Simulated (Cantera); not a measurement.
Feed: 1 mol CH3SiCl3, a varied amount of C3H8, 20 mol H2, held at 13300 Pa.

These are equilibrium values from Cantera (NASA tables, ideal gas, pure condensed phases), not measurements of a reactor. Candidate condensed phases: C, C6H6, C7H8, C8H18, Si, SiC; 109 gas species. The feed counts by its element totals alone. The tables' values for SiCl3 are old estimates. The numbers say what is thermodynamically allowed, not how fast it happens.

Stable condensed phases, one row left out:

```
T in K \ n(C3H8) in mol
         0.011 0.015 0.021 0.029  0.04 0.055 0.077  0.11  0.15  0.21  0.29   0.4  0.56
   2450      A     A     A     B     B     B     B     B     B     B     B     B     B
   2400      A     A     A     B     B     B     B     B     B     B     B     B     B
   2350      A     A     B     B     B     B     B     B     B     B     B     B     B
   2250      B     B     B     B     B     B     B     B     B     B     B     B     B
   2200      B     B     B     B     B     B     B     B     B     B     B     B     B
   2150      B     B     B     B     B     B     B     B     B     B     B     B     B
   2100      B     B     B     B     B     B     B     B     B     B     B     B     B
   2050      B     B     B     B     B     B     B     B     B     B     B     B     B
   2000      B     B     B     B     B     B     B     B     B     B     B     B     B
   1950      B     B     B     B     B     B     B     B     B     B     B     B     B
   1900      B     B     B     B     B     B     B     B     B     B     B     B     B
```

A: SiC; B: C + SiC.

Give the row for 2300 K.

0.011: SiC; 0.015: C + SiC; 0.021: C + SiC; 0.029: C + SiC; 0.04: C + SiC; 0.055: C + SiC; 0.077: C + SiC; 0.11: C + SiC; 0.15: C + SiC; 0.21: C + SiC; 0.29: C + SiC; 0.4: C + SiC; 0.56: C + SiC.
